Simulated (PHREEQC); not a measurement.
# Acid mine or pickling water

A made-up water analysis in mmol/kgw, 21 °C, pH 2.04, pe 8.5: Na 1.08; K 0.264; Ca 6.18; Mg 0.0107; Cl 5.06; S(6) 13.8; Fe(3) 0.173; Si 0.0115; F 0.121; Al 0.189; N(5) 0.0106.

Na is adjusted to close the charge balance.
Valence states are taken as typed.

Computed with PHREEQC (ion-association model, phreeqc.dat).

Task: Give the saturation index SI = log(IAP/K) of Gypsum (CaSO4:2H2O), Chalcedony (SiO2), SiO2(a) (SiO2), Jarosite-K (KFe3(SO4)2(OH)6), Fluorite (CaF2), Fe(OH)3(a) (Fe(OH)3), before anything precipitates. Which could form?

Result: Gypsum -0.46; Chalcedony -1.34; SiO2(a) -2.19; Jarosite-K -3.97; Fluorite -4.25; Fe(OH)3(a) -4.32. All of them are undersaturated. (pH 2.04.)

SiF6-2 is the database's only silicon fluoride. Fluoro complexes past AlF4- and FeF3 are missing from the database.

A positive SI says that a solid can form, not how fast.
